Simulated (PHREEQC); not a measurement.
PHREEQC input (ion-association model, phreeqc.dat):

```
SOLUTION 1
  temp 25
  units mg/kgw
  pH 2.35
  pe 12
  Na 1720
  K 107
  Ca 131
  Mg 16.8
  Cl 195 charge
  S(6) 2080 as SO4
  Fe(3) 4.69
END
```

Output (species under 1e-12 mol/kgw left out):

```
Initial solution 1.

-----------------------------Solution composition------------------------------

	Elements           Molality       Moles

	Ca                3.268e-03   3.268e-03
	Cl                5.098e-02   5.098e-02  Charge balance
	Fe(3)             8.398e-05   8.398e-05
	K                 2.736e-03   2.736e-03
	Mg                6.910e-04   6.910e-04
	Na                7.482e-02   7.482e-02
	S(6)              2.165e-02   2.165e-02

----------------------------Description of solution----------------------------

                                       pH  =   2.350
                                       pe  =  12.000
    Specific Conductance (µS/cm,  25°C)  = 10070
                        Density (g/cm³)  =   1.00167
                               Volume (L)  =   1.00420
                        Activity of water  =   0.997
                 Ionic strength (mol/kgw)  =   1.046e-01
                       Mass of water (kg)  =   1.000e+00
                 Total alkalinity (eq/kg)  =  -8.734e-03
                       Temperature (°C)  =  25.00
                  Electrical balance (eq)  =   5.195e-13
 Percent error, 100*(Cat-|An|)/(Cat+|An|)  =   0.00
                               Iterations  =   9
                                  Total H  = 1.110210e+02
                                  Total O  = 5.559283e+01

----------------------------Distribution of species----------------------------

                                               Log       Log       Log    mole V
   Species          Molality    Activity  Molality  Activity     Gamma  cm³/mol

   H+              5.424e-03   4.467e-03    -2.266    -2.350    -0.084      0.00
   OH-             2.981e-12   2.260e-12   -11.526   -11.646    -0.120     -3.72
   H2O             5.551e+01   9.973e-01     1.744    -0.001     0.000     18.07
Ca            3.268e-03
   Ca+2            2.355e-03   9.085e-04    -2.628    -3.042    -0.414    -17.42
   CaSO4           8.795e-04   9.009e-04    -3.056    -3.045     0.010      7.50
   CaHSO4+         3.397e-05   2.645e-05    -4.469    -4.578    -0.109     (0)
Cl            5.098e-02
   Cl-             5.098e-02   3.892e-02    -1.293    -1.410    -0.117     18.35
   FeCl+2          2.582e-06   9.571e-07    -5.588    -6.019    -0.431     (0)
   FeCl2+          2.132e-07   1.664e-07    -6.671    -6.779    -0.108     (0)
   FeCl3           6.321e-10   6.475e-10    -9.199    -9.189     0.010     (0)
Fe(3)         8.398e-05
   FeSO4+          6.381e-05   4.979e-05    -4.195    -4.303    -0.108     (0)
   Fe(SO4)2-       7.801e-06   6.074e-06    -5.108    -5.217    -0.109     (0)
   Fe+3            4.675e-06   8.143e-07    -5.330    -6.089    -0.759     (0)
   FeOH+2          3.166e-06   1.174e-06    -5.499    -5.930    -0.431     (0)
   FeCl+2          2.582e-06   9.571e-07    -5.588    -6.019    -0.431     (0)
   FeHSO4+2        1.620e-06   5.955e-07    -5.791    -6.225    -0.435     (0)
   FeCl2+          2.132e-07   1.664e-07    -6.671    -6.779    -0.108     (0)
   Fe(OH)2+        1.105e-07   8.679e-08    -6.957    -7.062    -0.105     (0)
   Fe2(OH)2+4      2.030e-09   3.709e-11    -8.692   -10.431    -1.738     (0)
   FeCl3           6.321e-10   6.475e-10    -9.199    -9.189     0.010     (0)
   Fe(OH)3         2.437e-12   2.496e-12   -11.613   -11.603     0.010     (0)
K             2.736e-03
   K+              2.636e-03   2.006e-03    -2.579    -2.698    -0.119      9.25
   KSO4-           1.001e-04   7.860e-05    -4.000    -4.105    -0.105     34.38
Mg            6.910e-04
   Mg+2            4.566e-04   1.837e-04    -3.340    -3.736    -0.396    -21.12
   MgSO4           2.344e-04   2.401e-04    -3.630    -3.620     0.010      5.84
Na            7.482e-02
   Na+             7.279e-02   5.696e-02    -1.138    -1.244    -0.107     -1.08
   NaSO4-          2.026e-03   1.592e-03    -2.693    -2.798    -0.105     16.38
S(6)          2.165e-02
   SO4-2           1.519e-02   5.576e-03    -1.819    -2.254    -0.435     15.61
   HSO4-           3.110e-03   2.422e-03    -2.507    -2.616    -0.109     40.54
   NaSO4-          2.026e-03   1.592e-03    -2.693    -2.798    -0.105     16.38
   CaSO4           8.795e-04   9.009e-04    -3.056    -3.045     0.010      7.50
   MgSO4           2.344e-04   2.401e-04    -3.630    -3.620     0.010      5.84
   KSO4-           1.001e-04   7.860e-05    -4.000    -4.105    -0.105     34.38
   FeSO4+          6.381e-05   4.979e-05    -4.195    -4.303    -0.108     (0)
   CaHSO4+         3.397e-05   2.645e-05    -4.469    -4.578    -0.109     (0)
   Fe(SO4)2-       7.801e-06   6.074e-06    -5.108    -5.217    -0.109     (0)
   FeHSO4+2        1.620e-06   5.955e-07    -5.791    -6.225    -0.435     (0)

------------------------------Saturation indices-------------------------------

  Phase               SI** log IAP   log K(298 K,   1 atm)

  Fe(OH)3(a)       -3.93      0.96    4.89  Fe(OH)3
  Goethite          1.96      0.96   -1.00  FeOOH
  Gypsum           -0.72     -5.30   -4.58  CaSO4:2H2O
  H2(g)           -28.75    -31.85   -3.10  H2
  H2O(g)           -1.50     -0.00    1.50  H2O
  Halite           -4.22     -2.65    1.57  NaCl
  Hematite          5.93      1.92   -4.01  Fe2O3
  Jarosite-K       -2.17    -11.38   -9.21  KFe3(SO4)2(OH)6
  O2(g)           -25.79    -28.68   -2.89  O2
  Sylvite          -5.01     -4.11    0.90  KCl

**For a gas, SI = log10(fugacity). Fugacity = pressure * phi / 1 atm.
  For ideal gases, phi = 1.
```

This is a speciation only: nothing precipitates in the calculation. The solution is supersaturated, for example in Hematite (slow to form), Goethite (slow to form), so a real one may precipitate; this is no full list. Rows of some solids may be left out of the saturation table.
